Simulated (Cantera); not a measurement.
A perfectly stirred reactor is fed with C2H4 : O2 : N2 = 1 : 2.31 : 24 (molar parts), equivalence ratio 1.3, at 10.0 bar; it is adiabatic with a 800 K inlet, and is followed from long to short residence time, starting on the burning branch (τ in s: 0.1, 0.027, 0.0074, 0.002, 0.00055, 0.00015, 4.1e-05, 1.1e-05, 3e-06).

Model: GRI-Mech 3.0 (53 species, 325 reactions), integrated in Cantera. GRI-Mech 3.0 was tuned for natural gas; its chemistry of ethylene as a main component is partial and can be far from experiment.

Predict: blow-out, bracketed by the residence times tried; x(C2H4) at τ = 0.100 s; x(O2) at τ = 0.100 s; x(HCN) at τ = 0.100 s; x(CO) at τ = 0.100 s; x(NO) at τ = 0.100 s; x(C2H4) at τ = 0.550 ms; x(O2) at τ = 0.550 ms; x(HCN) at τ = 0.550 ms; x(CO) at τ = 0.550 ms; x(NO) at τ = 0.550 ms.


| Property | Value |
|---|---|
| blow-out, bracketed by the residence times tried | burning at 0.150 ms, out at 41.0 µs |
| x(C2H4) at τ = 0.100 s | 3.60e-5 |
| x(O2) at τ = 0.100 s | 0.000307 |
| x(HCN) at τ = 0.100 s | 9.16e-6 |
| x(CO) at τ = 0.100 s | 0.0297 |
| x(NO) at τ = 0.100 s | 5.33e-6 |
| x(C2H4) at τ = 0.550 ms | 0.000481 |
| x(O2) at τ = 0.550 ms | 0.00407 |
| x(HCN) at τ = 0.550 ms | 2.61e-5 |
| x(CO) at τ = 0.550 ms | 0.0341 |
| x(NO) at τ = 0.550 ms | 1.65e-5 |
